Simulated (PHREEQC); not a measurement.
A made-up water analysis in mmol/kgw, 19 °C, pH 6.59, pe 0.2:

```csv
constituent,mmol/kgw
Na,0.102
K,1.58e-05
Ca,0.211
Mg,0.0205
Cl,0.065
S(6),0.093
Alkalinity (meq/kgw),0.308
Si,0.00189
Mn(2),0.000363
B,0.00152
Ba,0.00419
Fe(2),0.000538
```

Na is adjusted to close the charge balance.
Valence states are taken as typed.

All values are PHREEQC results (ion-association model, phreeqc.dat), not measurements.

```
quantity                before     after
--------------------  --------  --------
CO2 (mol/kgw)         0.000187  0.000148
CaSO4 (mol/kgw)        2.45e-6   2.88e-6
CaHCO3+ (mol/kgw)      6.44e-7   8.67e-7
MgSO4 (mol/kgw)        2.80e-7   5.14e-7
CO3-2 (mol/kgw)        5.43e-8   8.43e-8
NaSO4- (mol/kgw)       3.26e-8   3.77e-8
SI of Barite (BaSO4)     +0.35     +0.11
SI of Quartz (SiO2)      -1.65     -2.02
```

**Question.** Name the change that produced these shifts.
A) temperature from 19 to 45 °C at the same typed pH
B) K from 1.58e-05 to 4.74e-05 mmol/kgw
C) pH from 6.59 to 6.29 at the same alkalinity
D) pH from 6.59 to 7.09 at the same alkalinity

**Answer.** A, temperature from 19 to 45 °C at the same typed pH

This is a speciation only: nothing precipitates in the calculation. Some of these states are supersaturated (in Barite, for instance). Constants without temperature data keep their 25 °C values here.
